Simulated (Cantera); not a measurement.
A closed system holds: 1 mol Si, 4.7 mol CO2, 560 mol N2.

Method: chemical equilibrium by Gibbs-energy minimisation in Cantera with the NASA 1993 tables (ideal gas, pure condensed phases). Candidate condensed phases: C, Si, SiC, SiO2, Si2N2O, Si3N4; 34 gas species. The tables hold silica as quartz up to 1696 K and as liquid above; real silica turns to tridymite and cristobalite and melts near 1996 K. Kinetics and transport are ignored.

Stable condensed phases, one row left out:

```
T in K \ P in Pa
            0.10    0.50     2.5      13      63     320    1600    7900   40000  200000 1000000
   2023        A       A       A       A       A       A       B       B       B       B       B
   1973        A       A       A       A       A       A       B       B       B       B       B
   1923        A       A       A       A       A       B       B       B       B       B       B
   1823        A       A       A       A       B       B       B       B       B       B       B
   1773        A       A       A       B       B       B       B       B       B       B       B
   1723        A       A       A       B       B       B       B       B       B       B       B
   1673        A       A       B       B       B       B       B       B       B       B       B
   1623        A       B       B       B       B       B       B       B       B       B       B
   1573        A       B       B       B       B       B       B       B       B       B       B
   1523        B       B       B       B       B       B       B       B       B       B       B
   1473        B       B       B       B       B       B       B       B       B       B       B
   1423        B       B       B       B       B       B       B       B       B       B       B
```

A: gas only; B: SiO2.

Question: Give the row for 1873 K.

Answer: 0.10: gas only; 0.50: gas only; 2.5: gas only; 13: gas only; 63: gas only; 320: SiO2; 1600: SiO2; 7900: SiO2; 40000: SiO2; 200000: SiO2; 1000000: SiO2.
